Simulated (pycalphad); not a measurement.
Al-Sn solution, phase LIQUID, at 1227 °C; mixing quantities and activities refer to the pure elements in the same phase at that temperature, stable or not.

All values are pycalphad results on the COST 507 light-alloy database (1999) (1 atm), not direct measurements. The data set is of 1999 and partly superseded.

```json
[
 {"x(Sn)": "0.02", "ΔH mix (kJ/mol)": "0.43", "ΔG mix (kJ/mol)": "-0.99", "excess S (J/mol/K)": "0.13", "a(Al)": "0.981", "a(Sn)": "0.0497"},
 {"x(Sn)": "0.05", "ΔH mix (kJ/mol)": "…", "ΔG mix (kJ/mol)": "…", "excess S (J/mol/K)": "0.31", "a(Al)": "…", "a(Sn)": "…"},
 {"x(Sn)": "0.1", "ΔH mix (kJ/mol)": "1.87", "ΔG mix (kJ/mol)": "-3.03", "excess S (J/mol/K)": "0.56", "a(Al)": "0.913", "a(Sn)": "0.199"},
 {"x(Sn)": "0.2", "ΔH mix (kJ/mol)": "3.11", "ΔG mix (kJ/mol)": "-4.54", "excess S (J/mol/K)": "0.94", "a(Al)": "0.843", "a(Sn)": "0.321"},
 {"x(Sn)": "0.3", "ΔH mix (kJ/mol)": "…", "ΔG mix (kJ/mol)": "…", "excess S (J/mol/K)": "1.16", "a(Al)": "…", "a(Sn)": "…"},
 {"x(Sn)": "0.4", "ΔH mix (kJ/mol)": "4.13", "ΔG mix (kJ/mol)": "-6.15", "excess S (J/mol/K)": "1.26", "a(Al)": "0.706", "a(Sn)": "0.492"},
 {"x(Sn)": "0.5", "ΔH mix (kJ/mol)": "4.08", "ΔG mix (kJ/mol)": "-6.43", "excess S (J/mol/K)": "1.25", "a(Al)": "0.626", "a(Sn)": "0.569"},
 {"x(Sn)": "0.6", "ΔH mix (kJ/mol)": "3.74", "ΔG mix (kJ/mol)": "-6.37", "excess S (J/mol/K)": "1.15", "a(Al)": "0.534", "a(Sn)": "0.648"},
 {"x(Sn)": "0.7", "ΔH mix (kJ/mol)": "3.14", "ΔG mix (kJ/mol)": "-5.93", "excess S (J/mol/K)": "0.97", "a(Al)": "0.428", "a(Sn)": "0.730"},
 {"x(Sn)": "0.8", "ΔH mix (kJ/mol)": "2.32", "ΔG mix (kJ/mol)": "-5.00", "excess S (J/mol/K)": "0.72", "a(Al)": "0.306", "a(Sn)": "0.815"},
 {"x(Sn)": "0.9", "ΔH mix (kJ/mol)": "1.28", "ΔG mix (kJ/mol)": "-3.38", "excess S (J/mol/K)": "0.40", "a(Al)": "0.165", "a(Sn)": "0.904"},
 {"x(Sn)": "0.95", "ΔH mix (kJ/mol)": "0.67", "ΔG mix (kJ/mol)": "-2.12", "excess S (J/mol/K)": "0.21", "a(Al)": "0.0861", "a(Sn)": "0.951"},
 {"x(Sn)": "0.98", "ΔH mix (kJ/mol)": "0.27", "ΔG mix (kJ/mol)": "-1.08", "excess S (J/mol/K)": "0.09", "a(Al)": "0.0354", "a(Sn)": "0.980"}
]
```

Problem. Some entries are withheld; supply them.

Solution. 
- 0.05, ΔH mix (kJ/mol): 1.02
- 0.05, ΔG mix (kJ/mol): -1.92
- 0.05, a(Al): 0.954
- 0.05, a(Sn): 0.114
- 0.3, ΔH mix (kJ/mol): 3.83
- 0.3, ΔG mix (kJ/mol): -5.53
- 0.3, a(Al): 0.776
- 0.3, a(Sn): 0.412
